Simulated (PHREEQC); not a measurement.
Part of a PHREEQC output (ion-association model, wateq4f.dat) (species under 1e-09 mol/kgw left out):

```
Initial solution 1.

-----------------------------Solution composition------------------------------

	Elements           Molality       Moles

	As(5)             8.800e-02   8.800e-02
	C(4)              3.500e-03   3.500e-03
	Na                1.180e-02   1.180e-02

----------------------------Description of solution----------------------------

                                       pH  =   1.875      Charge balance
                                       pe  =   4.000
                        Activity of water  =   0.998
                 Ionic strength (mol/kgw)  =   2.698e-02
                       Mass of water (kg)  =   1.000e+00
                 Total alkalinity (eq/kg)  =  -7.620e-02
                       Total CO2 (mol/kg)  =   3.500e-03
                       Temperature (°C)  =  25.00
                  Electrical balance (eq)  =  -3.942e-13
 Percent error, 100*(Cat-|An|)/(Cat+|An|)  =  -0.00
                               Iterations  =  10
                                  Total H  = 1.112646e+02
                                  Total O  = 5.586522e+01

----------------------------Distribution of species----------------------------

                                               Log       Log       Log    mole V
   Species          Molality    Activity  Molality  Activity     Gamma  cm³/mol

   H+              1.518e-02   1.333e-02    -1.819    -1.875    -0.056      0.00
   H2O             5.551e+01   9.980e-01     1.744    -0.001     0.000     18.07
As(5)         8.800e-02
   H3AsO4          6.102e-02   6.140e-02    -1.215    -1.212     0.003     (0)
   H2AsO4-         2.698e-02   2.308e-02    -1.569    -1.637    -0.068     (0)
   HAsO4-2         2.237e-07   1.198e-07    -6.650    -6.922    -0.271     (0)
C(4)          3.500e-03
   CO2             3.500e-03   3.522e-03    -2.456    -2.453     0.003     (0)
   HCO3-           1.361e-07   1.172e-07    -6.866    -6.931    -0.065     (0)
Na            1.180e-02
   Na+             1.180e-02   1.012e-02    -1.928    -1.995    -0.067     (0)

------------------------------Saturation indices-------------------------------

  Phase               SI** log IAP   log K(298 K,   1 atm)

  As2O5(cr)       -10.65     -2.42    8.23  As2O5
  CO2(g)           -0.99     -2.45   -1.47  CO2
  H2(g)           -11.75    -14.90   -3.15  H2
  H2O(g)           -1.51     -0.00    1.51  H2O
  Nahcolite        -8.38     -8.93   -0.55  NaHCO3
  Natron          -18.07    -19.38   -1.31  Na2CO3:10H2O
  O2(g)           -59.69    -62.58   -2.89  O2
  Thermonatrite   -19.50    -19.38    0.12  Na2CO3:H2O
  Trona           -27.51    -28.30   -0.80  NaHCO3:Na2CO3:2H2O

**For a gas, SI = log10(fugacity). Fugacity = pressure * phi / 1 atm.
  For ideal gases, phi = 1.
```

**Question.** What share of the As does its main species hold, and what mean charge does dissolved As carry?

**Answer.** H3AsO4 holds 69 % of the As; over all its species the charge per As is -0.31.

No solid was allowed to form. Species that the database lacks are ignored. Rows of some solids may be left out of the saturation table. The pe isn't typed and stays at its default of 4, so the indices of metals, sulfur and redox gases mean little.
